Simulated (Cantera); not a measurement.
Input (Python, Cantera) and output of one run.

```python
import numpy as np
import cantera as ct

gas_names = """
    C CF CF2 CF3 CF4 CH CHF3 CH2 CH2F2 CH3 CH3F CH4 C2 C2F2 C2F4 C2H C2HF C2H2,acetylene C2H2,vinylidene
    C2H3,vinyl C2H4 C2H5 C2H6 C3 C3H3,propargyl C3H4,allene C3H4,propyne C3H4,cyclo- C3H5,allyl
    C3H6,propylene C3H6,cyclo- C3H7,n-propyl C3H7,i-propyl C3H8 C4 C4H2 C4H4,1,3-cyclo- C4H6,butadiene
    C4H6,2-butyne C4H6,cyclo- C4H8,1-butene C4H8,cis2-buten C4H8,tr2-butene C4H8,isobutene C4H8,cyclo-
    C4H9,n-butyl C4H9,i-butyl C4H9,s-butyl C4H9,t-butyl C4H10,isobutane C4H10,n-butane C5 C5H6,1,3cyclo-
    C5H8,cyclo- C5H10,1-pentene C5H10,cyclo- C5H11,pentyl C5H11,t-pentyl C5H12,n-pentane C5H12,i-pentane
    CH3C(CH3)2CH3 C6H2 C6H5,phenyl C6H6 C6H10,cyclo- C6H12,1-hexene C6H12,cyclo- C6H13,n-hexyl
    C7H7,benzyl C7H8 C7H14,1-heptene C7H15,n-heptyl C7H16,n-heptane C8H8,styrene C8H10,ethylbenz
    C8H16,1-octene C8H17,n-octyl C8H18,isooctane C8H18,n-octane C9H19,n-nonyl C10H8,naphthale
    C10H21,n-decyl C12H9,o-bipheny C12H10,bipheny F F2 H HF H2 H2F2 H3F3 H4F4 H5F5 H6F6 H7F7
""".split()
cond_names = """
    C(gr) C6H6(L) C7H8(L) C8H18(L),n-octa
""".split()


def load(file, names, dense=False):
    # The tables refer to 1 bar. Condensed volumes are neglected.
    table = {s.name: s for s in ct.Species.list_from_file(file)}
    out = []
    for n in names:
        d = dict(table[n].input_data)
        d["thermo"] = dict(d["thermo"], **{"reference-pressure": 1e5})
        if dense:
            d["equation-of-state"] = {"model": "constant-volume", "density": "1e6 g/cm^3"}
        out.append(ct.Species.from_dict(d))
    return out


gas = ct.Solution(thermo="ideal-gas", species=load("nasa_gas.yaml", gas_names))
cond = {s.name: ct.Solution(thermo="fixed-stoichiometry", species=[s], name=s.name)
        for s in load("nasa_condensed.yaml", cond_names, dense=True)}
atoms = {
    'C2F6': {'C': 2, 'F': 6},
    'CH4': {'C': 1, 'H': 4},
    'H2': {'H': 2},
}
top_T = {'C(gr)': 4500}  # K; cautious upper limits of use, not melting points


def equilibrate(T, P, feed):
    n = {}
    for name, mol in feed.items():
        for a, k in atoms[name].items():
            n[a] = n.get(a, 0.0) + k * mol
    gas.TPX = T, P, n
    mass = sum(n.values()) * gas.mean_molecular_weight
    gas.equilibrate("TP")
    valid = [c for c in cond.values() if c.min_temp <= T <= top_T.get(c.name, c.max_temp)]
    mix = ct.Mixture([(gas, mass / gas.mean_molecular_weight)] + [(c, 0.0) for c in valid])
    mix.T, mix.P = T, P
    mix.equilibrate("TP", solver="vcs", rtol=1e-11, max_steps=5000)
    return mix


results = []
T = 998.15  # K
P = 59  # Pa
for m in [0.13, 0.3, 0.69, 1.6, 3.5, 8, 18]:
    feed = {'C2F6': 1, 'CH4': 0.67, 'H2': m}  # mol
    mix = equilibrate(T, P, feed)
    results.append((T, P, feed, dict(zip(mix.species_names, mix.species_moles))))
    x = sorted(zip(gas.X, gas.species_names), reverse=True)
    print(f"T = {T:g} K  P = {P:g} Pa  n(H2) = {m:g} mol  gas = {mix.phase_moles(0):.4g} mol")
    print("   x: " + "  ".join(f"{s} {v:.3e}" for v, s in x if v > 1e-05))
    print("   condensed (mol): " + ("  ".join(f"{mix.phase(i).name} {mix.phase_moles(i):.4g}"
          for i in range(1, mix.n_phases) if mix.phase_moles(i) > 1e-12) or "none"))
```

Result:

```
T = 998.15 K  P = 59 Pa  n(H2) = 0.13 mol  gas = 3.705 mol
   x: HF 7.935e-01  CF4 2.065e-01
   condensed (mol): C(gr) 1.905
T = 998.15 K  P = 59 Pa  n(H2) = 0.3 mol  gas = 3.96 mol
   x: HF 8.283e-01  CF4 1.717e-01
   condensed (mol): C(gr) 1.99
T = 998.15 K  P = 59 Pa  n(H2) = 0.69 mol  gas = 4.545 mol
   x: HF 8.933e-01  CF4 1.067e-01
   condensed (mol): C(gr) 2.185
T = 998.15 K  P = 59 Pa  n(H2) = 1.6 mol  gas = 5.91 mol
   x: HF 9.949e-01  CF4 5.076e-03
   condensed (mol): C(gr) 2.64
T = 998.15 K  P = 59 Pa  n(H2) = 3.5 mol  gas = 7.84 mol
   x: HF 7.653e-01  H2 2.347e-01
   condensed (mol): C(gr) 2.67
T = 998.15 K  P = 59 Pa  n(H2) = 8 mol  gas = 12.34 mol
   x: H2 5.138e-01  HF 4.862e-01  CH4 1.517e-05
   condensed (mol): C(gr) 2.67
T = 998.15 K  P = 59 Pa  n(H2) = 18 mol  gas = 22.34 mol
   x: H2 7.314e-01  HF 2.686e-01  CH4 3.074e-05
   condensed (mol): C(gr) 2.669
```

These are equilibrium values from Cantera (NASA tables, ideal gas, pure condensed phases), not measurements of a reactor. The feed counts by its element totals alone. Gases not in the tables: C2F6 and larger saturated fluorocarbons.
